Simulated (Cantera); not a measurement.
Feed: 1 mol Si, 0.039 mol H2O, 7.5 mol CO.

Equilibrium computed with Cantera from the NASA thermochemical tables; the gas is ideal and each condensed phase is pure. Candidate condensed phases: C, C6H6, C7H8, C8H18, H2O, Si, SiC, SiO2; 123 gas species. Mutual solubility and eutectic melting of coexisting phases are not modelled. The tables hold silica as quartz up to 1696 K and as liquid above; real silica turns to tridymite and cristobalite and melts near 1996 K. Gases not in the tables: Si(OH)4. Kinetics and transport are ignored.

Question: What condenses at these points (T in K, P in Pa): (1525, 45000); (1625, 10); (1075, 370000); (1275, 10); (1275, 370000); (1525, 670)?

Answer: 
```csv
T (K),P in Pa,condensed phases,Si condensed (%)
1525,45000,C + SiO2,100.0
1625,10,SiC,48.0
1075,370000,C + SiO2,100.0
1275,10,SiC + SiO2,97.9
1275,370000,C + SiO2,100.0
1525,670,SiC + SiO2,86.8
```
